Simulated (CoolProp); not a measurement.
A single-stage vapour-compression cycle with R1234ze(E): evaporating at 215.15 K (dew point), condensing at 280.15 K (bubble point), superheat 0 K, subcooling 5 K, compressor efficiency 0.7, no pressure losses. Each further row changes one setting.

Computed with CoolProp (reference Helmholtz-energy equation of state, Thol 2016).

```tsv
case	cooling COP	pressure ratio	discharge temperature (K)	refrigerating effect (kJ/kg)	volumetric capacity (kJ/m³)
as stated	1.80	21.8	315.1	140	115
evaporating temperature 220.15 K	[?]	[?]	[?]	144	[?]
condensing temperature 275.15 K	2.01	18.3	309.0	147	120
subcooling 10 K	1.89	21.8	315.1	147	120
superheat 10 K	1.81	21.8	[?]	148	[?]
compressor efficiency 0.6	[?]	21.8	[?]	140	115
```

Q: Fill in the missing entries.

A: 
- evaporating temperature 220.15 K, cooling COP: 2.05
- evaporating temperature 220.15 K, pressure ratio: 15.9
- evaporating temperature 220.15 K, discharge temperature (K): 310.6
- evaporating temperature 220.15 K, volumetric capacity (kJ/m³): 158
- superheat 10 K, discharge temperature (K): 326.9
- superheat 10 K, volumetric capacity (kJ/m³): 116
- compressor efficiency 0.6, cooling COP: 1.54
- compressor efficiency 0.6, discharge temperature (K): 328.9
